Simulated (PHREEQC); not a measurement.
Solution (20 °C): 3 mol MgCl2 and 0.69 mol FeCl2 per kg of water. Closed to the air; pH follows from the charge balance.

All values are PHREEQC results (Pitzer model, pitzer.dat), not measurements.

Question: Give the saturation index SI = log(IAP/K) of Bischofite (MgCl2:6H2O), MgCl2_4H2O (MgCl2:4H2O), before anything precipitates. Which could form?

Answer: Bischofite -1.78; MgCl2_4H2O -3.80. All of them are undersaturated. (pH 4.16.)

In brines, pH and single-ion activities rest on the MacInnes convention.
